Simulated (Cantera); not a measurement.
## Reactions in the system Cr-H-N-O

Standard-state values (1 bar) from the NASA 1993 polynomials, evaluated with Cantera. Values are per mole of reaction as written; species without (g) are pure solids or liquids, kept so even where they would boil at 1 bar.

2 CrN + 3 H₂O(g) = 3 OH(g) + NH₃(g) + Cr₂N

```json
[
 {"T (K)": "973", "ΔH° (kJ)": "908.8", "ΔS° (J/K)": "170.0", "ΔG° (kJ)": "743.4", "log10 K": "-39.91"},
 {"T (K)": "1073", "ΔH° (kJ)": "909.7", "ΔS° (J/K)": "170.9", "ΔG° (kJ)": "726.3", "log10 K": "-35.36"},
 {"T (K)": "1173", "ΔH° (kJ)": "910.8", "ΔS° (J/K)": "171.9", "ΔG° (kJ)": "709.2", "log10 K": "-31.58"},
 {"T (K)": "1273", "ΔH° (kJ)": "911.9", "ΔS° (J/K)": "172.8", "ΔG° (kJ)": "691.9", "log10 K": "-28.39"},
 {"T (K)": "1373", "ΔH° (kJ)": "913.1", "ΔS° (J/K)": "173.7", "ΔG° (kJ)": "674.6", "log10 K": "-25.66"},
 {"T (K)": "1473", "ΔH° (kJ)": "914.5", "ΔS° (J/K)": "174.7", "ΔG° (kJ)": "657.2", "log10 K": "-23.30"},
 {"T (K)": "1573", "ΔH° (kJ)": "915.9", "ΔS° (J/K)": "175.6", "ΔG° (kJ)": "639.7", "log10 K": "-21.24"},
 {"T (K)": "1673", "ΔH° (kJ)": "917.5", "ΔS° (J/K)": "176.6", "ΔG° (kJ)": "622.1", "log10 K": "-19.42"},
 {"T (K)": "1773", "ΔH° (kJ)": "919.2", "ΔS° (J/K)": "177.6", "ΔG° (kJ)": "604.4", "log10 K": "-17.81"},
 {"T (K)": "1873", "ΔH° (kJ)": "920.9", "ΔS° (J/K)": "178.5", "ΔG° (kJ)": "586.6", "log10 K": "-16.36"}
]
```
